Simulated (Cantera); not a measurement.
Nitride etching: AlN + O2 + H2

Feed: 1 mol AlN, 0.25 mol O2, 96 mol H2.

Equilibrium computed with Cantera from the NASA thermochemical tables; the gas is ideal and each condensed phase is pure. Candidate condensed phases: Al, AlN, Al2O3, H2O; 35 gas species. Mutual solubility and eutectic melting of coexisting phases are not modelled. Condensed phases not in the tables: aluminium oxynitride. Rates play no part.

Stable condensed phases:

```
T in °C \ P in Pa
              1    6.8     46    320   2200  15000 100000
   1727       A      B      B      B      B      B      C
   1627       B      B      B      B      B      C      C
   1527       B      B      B      B      C      C      C
   1427       B      B      B      C      C      C      C
   1327       B      B      C      C      C      C      C
   1227       B      C      C      C      C      C      C
   1127       C      C      C      C      C      C      C
   1027       C      C      C      C      C      C      C
    927       C      C      C      C      C      C      C
    827       C      C      C      C      C      C      C
```

A: gas only; B: Al2O3; C: AlN + Al2O3.
